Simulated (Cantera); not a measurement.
Input (Python, Cantera) and output of one run.

```python
import numpy as np
import cantera as ct

gas_names = """
    H2 CO C2H4 H2O H2O2 C6H6
""".split()
cond_names = """
    Ti(a) Ti(b) Ti(L) TiO(a) TiO(b) TiO(L) Ti4O7(s) Ti4O7(L)
""".split()


# ... load() reads the species with a 1 bar reference pressure and builds the phases ...
species = {s.name: s for s in load("nasa_gas.yaml", gas_names) + load("nasa_condensed.yaml", cond_names)}
# Each term lists the table entries of one substance; the one whose range holds T is used.
reactions = {
    '2 H2(g) + 2 Ti + 2 CO(g) = 2 TiO + C2H4(g)':
        [(-2, ['H2']), (-2, ['Ti(a)', 'Ti(b)', 'Ti(L)']), (-2, ['CO']), (2, ['TiO(a)', 'TiO(b)', 'TiO(L)']), (1, ['C2H4'])],
    '3 H2O(g) + Ti4O7 = 3 H2O2(g) + 4 TiO':
        [(-3, ['H2O']), (-1, ['Ti4O7(s)', 'Ti4O7(L)']), (3, ['H2O2']), (4, ['TiO(a)', 'TiO(b)', 'TiO(L)'])],
    'C6H6(g) + 2 Ti4O7 = 3 H2(g) + 8 TiO + 6 CO(g)':
        [(-1, ['C6H6']), (-2, ['Ti4O7(s)', 'Ti4O7(L)']), (3, ['H2']), (8, ['TiO(a)', 'TiO(b)', 'TiO(L)']), (6, ['CO'])],
}


def pick(names, T):
    return next(species[n] for n in names if species[n].thermo.min_temp <= T <= species[n].thermo.max_temp)


results = []
for label, terms in reactions.items():
    print(label)
    print("     T/K   dH/kJ  dS/(J/K)   dG/kJ   log10 K")
    for T in [523, 623, 723, 823, 923, 1023, 1123]:
        used = [(nu, pick(names, T)) for nu, names in terms]
        dH = sum(nu * s.thermo.h(T) for nu, s in used) / 1e6
        dS = sum(nu * s.thermo.s(T) for nu, s in used) / 1e3
        dG = dH - T * dS / 1e3
        logK = -dG * 1e6 / (ct.gas_constant * T * np.log(10))
        results.append((label, T, dH, dS, dG, logK, [s.name for _, s in used]))
        print(f"{T:8g} {dH:8.1f} {dS:8.1f} {dG:8.1f} {logK:8.2f}")
```

It prints:

```
2 H2(g) + 2 Ti + 2 CO(g) = 2 TiO + C2H4(g)
     T/K   dH/kJ  dS/(J/K)   dG/kJ   log10 K
     523   -817.8   -445.1   -585.0    58.43
     623   -818.4   -446.2   -540.4    45.31
     723   -818.1   -445.8   -495.8    35.82
     823   -817.2   -444.6   -451.3    28.64
     923   -815.8   -443.0   -406.9    23.03
    1023   -813.9   -441.1   -362.7    18.52
    1123   -812.4   -439.6   -318.7    14.82
3 H2O(g) + Ti4O7 = 3 H2O2(g) + 4 TiO
     T/K   dH/kJ  dS/(J/K)   dG/kJ   log10 K
     523   1545.3     64.6   1511.5  -150.96
     623   1543.5     61.5   1505.2  -126.20
     723   1542.3     59.6   1499.2  -108.31
     823   1541.6     58.7   1493.3   -94.78
     923   1541.3     58.4   1487.4   -84.18
    1023   1541.7     58.7   1481.6   -75.65
    1123   1542.5     59.5   1475.7   -68.64
C6H6(g) + 2 Ti4O7 = 3 H2(g) + 8 TiO + 6 CO(g)
     T/K   dH/kJ  dS/(J/K)   dG/kJ   log10 K
     523   1728.6   1209.2   1096.2  -109.48
     623   1726.6   1205.8    975.4   -81.78
     723   1723.2   1200.7    855.1   -61.78
     823   1719.2   1195.6    735.3   -46.67
     923   1715.3   1191.0    616.0   -34.86
    1023   1711.4   1187.0    497.1   -25.38
    1123   1707.9   1183.8    378.6   -17.61
```

Standard-state values (1 bar) from the NASA 1993 polynomials, evaluated with Cantera. TiO: taken at fixed stoichiometry. Condensed species are held in their standard states even where they would react or evaporate.
